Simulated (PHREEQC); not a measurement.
Solution A (8.8 mmol/kgw NaH2PO4, 1.1 mmol/kgw Na2CO3 and 0.047 mmol/kgw KCl) is mixed with solution B (120 mmol/kgw HF and 1.1 mmol/kgw ZnSO4) at 20 °C; shares are by mass of water, 1 kg in all. Oxygen is held at 0.21 atm. CO2 from the air is kept out. Solids allowed: Zn(OH)2-a, ZnCO3:H2O, Zn4(OH)6SO4, Zn5(OH)8Cl2, Zn3(PO4)2:4w, Halite, Mirabilite, Goslarite, Nahcolite, Natron, ZnF2. Others were left out.

Computed with PHREEQC (ion-association model, wateq4f.dat).

```csv
share of solution B,pH,CO2 (mol/kgw),Zn+2 (mol/kgw),H2PO4- (mol/kgw),SO4-2 (mol/kgw),HF (mol/kgw),HCO3- (mol/kgw)
0,6.42,0.000497,0,0.00720,0,0,0.000600
0.1,2.88,0.000990,0.000105,0.00681,9.78e-5,0.00704,3.50e-7
0.2,2.63,0.000880,0.000206,0.00545,0.000184,?,1.73e-7
0.3,2.49,0.000770,?,0.00440,0.000263,0.0247,1.11e-7
0.4,2.40,0.000660,0.000404,0.00353,0.000336,0.0329,7.63e-8
0.5,2.32,0.000550,0.000501,?,0.000404,0.0406,5.36e-8
0.6,2.26,0.000440,0.000597,0.00210,?,0.0479,3.73e-8
0.7,2.21,0.000330,0.000692,0.00150,0.000526,0.0549,2.48e-8
0.8,2.16,0.000220,0.000787,0.000951,0.000582,?,1.48e-8
0.9,2.12,0.000110,0.000881,0.000454,0.000634,0.0680,6.74e-9
1,2.08,0,0.000975,0,0.000683,0.0742,0
```

**Question.** Some entries are withheld; supply them.

**Answer.** 
- 0.2, HF (mol/kgw): 0.0161
- 0.3, Zn+2 (mol/kgw): 0.000306
- 0.5, H2PO4- (mol/kgw): 0.00277
- 0.6, SO4-2 (mol/kgw): 0.000467
- 0.8, HF (mol/kgw): 0.0616

Complexes and solids missing from the database can't appear. wateq4f.dat counts part of the HF as a dimer, H2F2, which phreeqc.dat doesn't know; its constant is uncertain. H3PO4, which wateq4f.dat lacks, is added to it with the constant of phreeqc.dat. The database has no phosphate complexes of Zn.
